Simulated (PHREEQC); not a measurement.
PHREEQC input (ion-association model, wateq4f.dat):

```
SOLUTION 1
  temp 37
  units mol/kgw
  pH 7 charge
  Cl 0.0465
  Cu(2) 0.012
END
```

Output (species under 1e-08 mol/kgw left out):

```
Initial solution 1.

-----------------------------Solution composition------------------------------

	Elements           Molality       Moles

	Cl                4.650e-02   4.650e-02
	Cu(2)             1.200e-02   1.200e-02

----------------------------Description of solution----------------------------

                                       pH  =   1.720      Charge balance
                                       pe  =   4.000
                        Activity of water  =   0.999
                 Ionic strength (mol/kgw)  =   5.629e-02
                       Mass of water (kg)  =   1.000e+00
                 Total alkalinity (eq/kg)  =  -2.250e-02
                       Temperature (°C)  =  37.00
                  Electrical balance (eq)  =   3.049e-13
 Percent error, 100*(Cat-|An|)/(Cat+|An|)  =   0.00
                               Iterations  =   8
                                  Total H  = 1.110349e+02
                                  Total O  = 5.550622e+01

----------------------------Distribution of species----------------------------

                                               Log       Log       Log    mole V
   Species          Molality    Activity  Molality  Activity     Gamma  cm³/mol

   H+              2.250e-02   1.904e-02    -1.648    -1.720    -0.072      0.00
   H2O             5.551e+01   9.986e-01     1.744    -0.001     0.000     18.14
Cl            4.650e-02
   Cl-             4.539e-02   3.637e-02    -1.343    -1.439    -0.096     (0)
   CuCl+           1.075e-03   8.657e-04    -2.969    -3.063    -0.094     (0)
   CuCl2           1.891e-05   1.916e-05    -4.723    -4.718     0.006     (0)
Cu(2)         1.200e-02
   Cu+2            1.091e-02   5.027e-03    -1.962    -2.299    -0.336     (0)
   CuCl+           1.075e-03   8.657e-04    -2.969    -3.063    -0.094     (0)
   CuCl2           1.891e-05   1.916e-05    -4.723    -4.718     0.006     (0)

------------------------------Saturation indices-------------------------------

  Phase               SI** log IAP   log K(310 K,   1 atm)

  Atacamite        -7.69     -0.88    6.81  Cu2(OH)3Cl
  Cu(OH)2          -7.07      1.14    8.21  Cu(OH)2
  H2(g)           -11.44    -14.64   -3.20  H2
  H2O(g)           -1.21     -0.00    1.21  H2O
  Melanothallite   -8.56     -5.18    3.38  CuCl2
  O2(g)           -56.41    -59.38   -2.97  O2
  Tenorite         -6.05      1.14    7.19  CuO

**For a gas, SI = log10(fugacity). Fugacity = pressure * phi / 1 atm.
  For ideal gases, phi = 1.
```

This is a speciation only: nothing precipitates in the calculation. Species that the database lacks are ignored. At this temperature some constants are extrapolated from 25 °C, and those without enthalpy data are left unchanged. Rows of some solids may be left out of the saturation table. The pe isn't typed and stays at its default of 4, so the indices of metals, sulfur and redox gases mean little. Solids whose constants lack an enthalpy keep their 25 °C log K in the table.
